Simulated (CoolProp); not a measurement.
CHF3 (R23) at 320.73 K and 14 MPa is throttled through a valve to 4.3 MPa with no heat exchange. Each further row changes one setting.

The numbers come from the reference Helmholtz-energy equation of state, Penoncello 2003 in CoolProp.

```csv
case,temperature change (K),final phase,final density (kg/m³)
as stated,-26.2,"two-phase, vapour fraction 0.305",512
outlet pressure 1.29 MPa,-70.1,"two-phase, vapour fraction 0.587",91.7
outlet pressure 5.59 MPa,-17.4,supercritical,684
```
